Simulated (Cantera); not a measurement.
## Adiabatic ignition

An adiabatic, constant-pressure homogeneous reactor starts with 7.28 % C2H4, 23.1 % O2, 69.6 % N2, equivalence ratio 0.94, at 1423 K and 0.400 bar.

Cantera simulation using GRI-Mech 3.0 (53 species, 325 reactions); the numbers are that mechanism's predictions, not measurements. GRI-Mech 3.0 was tuned for natural gas; its chemistry of ethylene as a main component is partial and can be far from experiment.

```tsv
t (s)	T (K)	x C2H4	x O2	x CH2O	x N2O	x H2O	x C2H6	x H
3.00e-6	1423	0.0728	0.231	1.37e-10	<1e-12	7.83e-11	<1e-12	3.23e-10
8.42e-6	1423	0.0728	0.231	1.20e-9	<1e-12	1.33e-9	<1e-12	1.50e-9
2.36e-5	1423	0.0728	0.231	3.29e-8	<1e-12	4.50e-8	<1e-12	2.65e-8
6.62e-5	1424	0.0723	0.231	7.54e-5	7.65e-11	0.000106	2.53e-7	5.24e-5
0.000186	2526	<1e-12	0.0470	1.14e-10	1.03e-7	0.0871	<1e-12	0.0271
0.000521	2657	<1e-12	0.0448	1.33e-10	1.89e-7	0.0935	<1e-12	0.0203
0.00146	2764	<1e-12	0.0416	1.68e-10	3.42e-7	0.0990	<1e-12	0.0153
0.00410	2769	<1e-12	0.0390	1.76e-10	4.06e-7	0.1000	<1e-12	0.0146
0.0115	2767	<1e-12	0.0381	1.77e-10	4.32e-7	0.100	<1e-12	0.0145
0.0323	2767	<1e-12	0.0380	1.77e-10	4.33e-7	0.100	<1e-12	0.0145
0.0906	2767	<1e-12	0.0380	1.77e-10	4.33e-7	0.100	<1e-12	0.0145
0.254	2767	<1e-12	0.0380	1.77e-10	4.33e-7	0.100	<1e-12	0.0145
0.713	2767	<1e-12	0.0380	1.77e-10	4.33e-7	0.100	<1e-12	0.0145
2.00	2767	<1e-12	0.0380	1.77e-10	4.33e-7	0.100	<1e-12	0.0145
```
x: mole fraction; the columns are a selection and need not sum to one.

The time of steepest temperature rise is 0.102 ms, the temperature at 2.00 s is 2767 K and the equilibrium temperature is 2767 K. The x(C2H4) at 2.00 s comes out as <1e-12 (gas-phase equilibrium <1e-12). The x(O2) at 2.00 s comes out as 0.0380 (gas-phase equilibrium 0.0380). The x(CH2O) at 2.00 s is 1.77e-10 (gas-phase equilibrium 1.77e-10).
